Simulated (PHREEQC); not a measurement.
## Polishing slurry liquid: an equilibrium model

Solution (79 °C): 0.3 mol/kgw K2CO3 and 5.4e-05 mol/kgw H4SiO4. Closed to the air; pH follows from the charge balance.

The numbers come from PHREEQC with the ion-association model, phreeqc.dat.

Task: Give the saturation index SI = log(IAP/K) of Chalcedony (SiO2), SiO2(a) (SiO2), Quartz (SiO2), before anything precipitates. Which could form?

Result: Chalcedony -2.97; SiO2(a) -3.65; Quartz -2.68. All of them are undersaturated. (pH 10.67.)

Caution: at this ionic strength the ion-association model is outside its range; a Pitzer model would be the better tool where its parameters exist. Constants without temperature data keep their 25 °C values here.

A positive SI says that a solid can form, not how fast.
